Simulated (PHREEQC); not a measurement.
Part of a PHREEQC output (ion-association model, phreeqc.dat) (species under 1e-09 mol/kgw left out):

```
Initial solution 1.

-----------------------------Solution composition------------------------------

	Elements           Molality       Moles

	Cl                2.100e-03   2.100e-03
	Na                2.100e-03   2.100e-03
	S(6)              5.700e-03   5.700e-03
	Zn                5.700e-03   5.700e-03

----------------------------Description of solution----------------------------

                                       pH  =   5.883      Charge balance
                                       pe  =   4.000
    Specific Conductance (µS/cm,  20°C)  = 1046
                        Density (g/cm³)  =   0.99922
                               Volume (L)  =   1.00182
                        Activity of water  =   1.000
                 Ionic strength (mol/kgw)  =   1.905e-02
                       Mass of water (kg)  =   1.000e+00
                 Total alkalinity (eq/kg)  =   8.399e-15
                       Temperature (°C)  =  20.00
                  Electrical balance (eq)  =   1.614e-13
 Percent error, 100*(Cat-|An|)/(Cat+|An|)  =   0.00
                               Iterations  =   5
                                  Total H  = 1.110124e+02
                                  Total O  = 5.552902e+01

----------------------------Distribution of species----------------------------

                                               Log       Log       Log    mole V
   Species          Molality    Activity  Molality  Activity     Gamma  cm³/mol

   H+              1.469e-06   1.310e-06    -5.833    -5.883    -0.050      0.00
   OH-             6.001e-09   5.223e-09    -8.222    -8.282    -0.060     -4.21
   H2O             5.551e+01   9.998e-01     1.744    -0.000     0.000     18.05
Cl            2.100e-03
   Cl-             2.089e-03   1.821e-03    -2.680    -2.740    -0.060     18.00
   ZnCl+           1.127e-05   9.837e-06    -4.948    -5.007    -0.059    -19.17
   ZnOHCl          1.150e-07   1.155e-07    -6.939    -6.937     0.002     (0)
   ZnCl2           1.829e-08   1.837e-08    -7.738    -7.736     0.002    112.53
Na            2.100e-03
   Na+             2.075e-03   1.818e-03    -2.683    -2.740    -0.057     -1.61
   NaSO4-          2.481e-05   2.180e-05    -4.605    -4.661    -0.056     14.78
S(6)          5.700e-03
   SO4-2           4.182e-03   2.471e-03    -2.379    -2.607    -0.228     14.18
   ZnSO4           1.393e-03   1.399e-03    -2.856    -2.854     0.002     22.58
   Zn(SO4)2-2      5.007e-05   2.922e-05    -4.300    -4.534    -0.234    -17.12
   NaSO4-          2.481e-05   2.180e-05    -4.605    -4.661    -0.056     14.78
   HSO4-           3.236e-07   2.829e-07    -6.490    -6.548    -0.058     40.00
Zn            5.700e-03
   Zn+2            4.244e-03   2.512e-03    -2.372    -2.600    -0.228    -24.71
   ZnSO4           1.393e-03   1.399e-03    -2.856    -2.854     0.002     22.58
   Zn(SO4)2-2      5.007e-05   2.922e-05    -4.300    -4.534    -0.234    -17.12
   ZnCl+           1.127e-05   9.837e-06    -4.948    -5.007    -0.059    -19.17
   ZnOH+           1.635e-06   1.429e-06    -5.787    -5.845    -0.058     (0)
   ZnOHCl          1.150e-07   1.155e-07    -6.939    -6.937     0.002     (0)
   Zn(OH)2         1.833e-08   1.841e-08    -7.737    -7.735     0.002     (0)
   ZnCl2           1.829e-08   1.837e-08    -7.738    -7.736     0.002    112.53

------------------------------Saturation indices-------------------------------

  Phase               SI** log IAP   log K(293 K,   1 atm)

  H2(g)           -19.81    -22.89   -3.09  H2
  H2O(g)           -1.63     -0.00    1.63  H2O
  Halite           -7.05     -5.48    1.57  NaCl
  O2(g)           -45.38    -48.23   -2.85  O2
  Zn(OH)2(e)       -2.33      9.17   11.50  Zn(OH)2

**For a gas, SI = log10(fugacity). Fugacity = pressure * phi / 1 atm.
  For ideal gases, phi = 1.
```

Task: What share of the S does its main species hold, and what mean charge does dissolved S carry?

Result: SO4-2 holds 73 % of the S; over all its species the charge per S is -1.49.

No solid was allowed to form. Rows of some solids may be left out of the saturation table. The pe isn't typed and stays at its default of 4, so the indices of metals, sulfur and redox gases mean little.
